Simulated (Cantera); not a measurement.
What does this Cantera script print?

```python
import numpy as np
import cantera as ct

gas = ct.Solution("gri30.yaml")


def delay(T, t_max=10):
    gas.TPX = T, 160000, {'CH3OH': 1, 'O2': 1.7, 'N2': 6.41, 'CO2': 0.3}
    reactor = ct.IdealGasConstPressureReactor(gas, clone=False)
    net = ct.ReactorNet([reactor])
    net.rtol, net.atol = 1e-8, 1e-16
    while net.time < t_max:
        t_old, T_old = net.time, reactor.T
        net.step()
        if reactor.T > T + 400:  # ignition: a rise of 400 K
            return t_old + (T + 400 - T_old) / (reactor.T - T_old) * (net.time - t_old)
    return np.nan


taus = []
for T in [1250, 1325, 1400, 1475, 1550]:
    taus.append(delay(T))
    print(f"T0 = {T:6g} K   tau = {taus[-1]:.4e} s")

# d ln(tau) / d ln(k), from doubling and halving each rate constant
T, sens = 1325, []
for i in range(gas.n_reactions):
    gas.set_multiplier(2.0, i)
    up = delay(T)
    gas.set_multiplier(0.5, i)
    down = delay(T)
    gas.set_multiplier(1.0, i)
    sens.append((np.log(up / down) / np.log(4.0), gas.reaction(i).equation))
sens.sort(key=lambda x: -abs(x[0]))
print(f"sensitivities at {T} K")
for s, eq in sens[:10]:
    print(f"{s:8.3f}  {eq}")
```

It prints:

```
T0 =   1250 K   tau = 2.9739e-03 s
T0 =   1325 K   tau = 1.0456e-03 s
T0 =   1400 K   tau = 4.2404e-04 s
T0 =   1475 K   tau = 1.9491e-04 s
T0 =   1550 K   tau = 9.9570e-05 s
sensitivities at 1325 K
  -0.284  2 OH (+M) <=> H2O2 (+M)
  -0.242  CH2O + HO2 <=> H2O2 + HCO
  -0.194  CH3 + OH (+M) <=> CH3OH (+M)
  -0.148  CH2(S) + H2O (+M) <=> CH3OH (+M)
  -0.115  H + O2 <=> O + OH
   0.090  CH3OH + H <=> CH2OH + H2
  -0.089  CH3OH + OH <=> CH3O + H2O
  -0.053  2 HO2 <=> H2O2 + O2
  -0.050  CH2O + H (+M) <=> CH3O (+M)
   0.049  CH3O + O2 <=> CH2O + HO2
```

Detailed kinetics in Cantera: GRI-Mech 3.0 (53 species, 325 reactions). GRI-Mech 3.0 was tuned for natural gas; its chemistry of methanol as a main component is partial and can be far from experiment.
